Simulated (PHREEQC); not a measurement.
A solution holds 0.0017 mol CaSO4, 0.11 mol Fe2(SO4)3 and 0.0036 mol AgF per kg of water, at 25 °C. Closed to the air; pH follows from the charge balance.

Equilibrium calculation in PHREEQC: ion-association model, wateq4f.dat.

**Question.** Give the saturation index SI = log(IAP/K) of Goethite (FeOOH), Hematite (Fe2O3), Fe(OH)3(a) (Fe(OH)3), Fluorite (CaF2), Gypsum (CaSO4:2H2O), before anything precipitates. Which could form?

**Answer.** Goethite +5.09; Hematite +12.19; Fe(OH)3(a) -0.81; Fluorite -4.97; Gypsum -0.79. Supersaturated: Goethite, Hematite. (pH 2.46.)

Fluoro complexes past AlF4- and FeF3 are missing from the database.
